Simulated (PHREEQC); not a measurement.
Part of a PHREEQC output (ion-association model, wateq4f.dat) (species under 1e-09 mol/kgw left out):

```
Initial solution 1.

-----------------------------Solution composition------------------------------

	Elements           Molality       Moles

	Cl                4.501e-01   4.501e-01
	F                 3.100e-05   3.100e-05
	Fe(3)             1.500e-01   1.500e-01
	Mg                5.100e-05   5.100e-05
	Na                1.150e-04   1.150e-04
	S(6)              5.100e-05   5.100e-05

----------------------------Description of solution----------------------------

                                       pH  =   1.852      Charge balance
                                       pe  =   4.000
                        Activity of water  =   0.992
                 Ionic strength (mol/kgw)  =   5.417e-01
                       Mass of water (kg)  =   1.000e+00
                 Total alkalinity (eq/kg)  =  -3.000e-01
                       Temperature (°C)  =  25.00
                  Electrical balance (eq)  =  -4.251e-13
 Percent error, 100*(Cat-|An|)/(Cat+|An|)  =  -0.00
                               Iterations  =  14
                                  Total H  = 1.110494e+02
                                  Total O  = 5.552490e+01

----------------------------Distribution of species----------------------------

                                               Log       Log       Log    mole V
   Species          Molality    Activity  Molality  Activity     Gamma  cm³/mol

   H+              1.847e-02   1.407e-02    -1.734    -1.852    -0.118      0.00
   H2O             5.551e+01   9.917e-01     1.744    -0.004     0.000     18.07
Cl            4.501e-01
   Cl-             3.271e-01   2.087e-01    -0.485    -0.681    -0.195     (0)
   FeCl+2          7.986e-02   1.669e-02    -1.098    -1.777    -0.680     (0)
   FeCl2+          2.115e-02   1.556e-02    -1.675    -1.808    -0.133     (0)
   FeCl3           2.866e-04   3.246e-04    -3.543    -3.489     0.054     (0)
F             3.100e-05
   FeF+2           3.097e-05   6.473e-06    -4.509    -5.189    -0.680     (0)
   HF              2.871e-08   3.253e-08    -7.542    -7.488     0.054     (0)
   F-              2.462e-09   1.542e-09    -8.609    -8.812    -0.203     (0)
Fe(3)         1.500e-01
   FeCl+2          7.986e-02   1.669e-02    -1.098    -1.777    -0.680     (0)
   Fe+3            3.068e-02   2.649e-03    -1.513    -2.577    -1.064     (0)
   FeCl2+          2.115e-02   1.556e-02    -1.675    -1.808    -0.133     (0)
   FeOH+2          5.768e-03   1.206e-03    -2.239    -2.919    -0.680     (0)
   Fe2(OH)2+4      5.321e-03   3.913e-05    -2.274    -4.408    -2.134     (0)
   Fe3(OH)4+5      4.960e-04   2.300e-07    -3.305    -6.638    -3.334     (0)
   FeCl3           2.866e-04   3.246e-04    -3.543    -3.489     0.054     (0)
   Fe(OH)2+        4.094e-05   2.814e-05    -4.388    -4.551    -0.163     (0)
   FeSO4+          4.072e-05   2.754e-05    -4.390    -4.560    -0.170     (0)
   FeF+2           3.097e-05   6.473e-06    -4.509    -5.189    -0.680     (0)
   FeHSO4+2        3.543e-06   1.037e-06    -5.451    -5.984    -0.533     (0)
Mg            5.100e-05
   Mg+2            5.100e-05   1.484e-05    -4.292    -4.829    -0.536     (0)
   MgSO4           2.910e-09   3.297e-09    -8.536    -8.482     0.054     (0)
Na            1.150e-04
   Na+             1.150e-04   8.138e-05    -3.939    -4.090    -0.150     (0)
S(6)          5.100e-05
   FeSO4+          4.072e-05   2.754e-05    -4.390    -4.560    -0.170     (0)
   SO4-2           4.767e-06   9.479e-07    -5.322    -6.023    -0.701     (0)
   FeHSO4+2        3.543e-06   1.037e-06    -5.451    -5.984    -0.533     (0)
   HSO4-           1.962e-06   1.297e-06    -5.707    -5.887    -0.180     (0)
   MgSO4           2.910e-09   3.297e-09    -8.536    -8.482     0.054     (0)

------------------------------Saturation indices-------------------------------

  Phase               SI** log IAP   log K(298 K,   1 atm)

  Brucite         -17.97     -1.13   16.84  Mg(OH)2
  Epsomite         -8.74    -10.88   -2.14  MgSO4:7H2O
  Fe(OH)2.7Cl.3     5.25      2.21   -3.04  Fe(OH)2.7Cl0.3
  Fe(OH)3(a)       -1.92      2.97    4.89  Fe(OH)3
  Goethite          3.97      2.97   -1.00  FeOOH
  H2(g)           -11.70    -14.85   -3.15  H2
  H2O(g)           -1.51     -0.00    1.51  H2O
  Halite           -6.35     -4.77    1.58  NaCl
  Hematite          9.95      5.95   -4.01  Fe2O3
  Jarosite-Na      -7.50    -12.78   -5.28  NaFe3(SO4)2(OH)6
  JarositeH        -5.15    -10.54   -5.39  (H3O)Fe3(SO4)2(OH)6
  Maghemite        -0.44      5.95    6.39  Fe2O3
  Mirabilite      -13.12    -14.24   -1.11  Na2SO4:10H2O
  O2(g)           -59.79    -62.68   -2.89  O2
  Thenardite      -14.02    -14.20   -0.18  Na2SO4

**For a gas, SI = log10(fugacity). Fugacity = pressure * phi / 1 atm.
  For ideal gases, phi = 1.
```

Task: What share of the Fe does its main species hold, and what mean charge does dissolved Fe carry?

Result: FeCl+2 holds 53 % of the Fe; over all its species the charge per Fe is 2.06.

No solid was allowed to form. Saturation is exceeded, for instance for Hematite (slow to form), Goethite (slow to form); the values hold only as long as no solid forms. Fluoro complexes past AlF4- and FeF3 are missing from the database. Rows of some solids may be left out of the saturation table. The pe isn't typed and stays at its default of 4, so the indices of metals, sulfur and redox gases mean little.
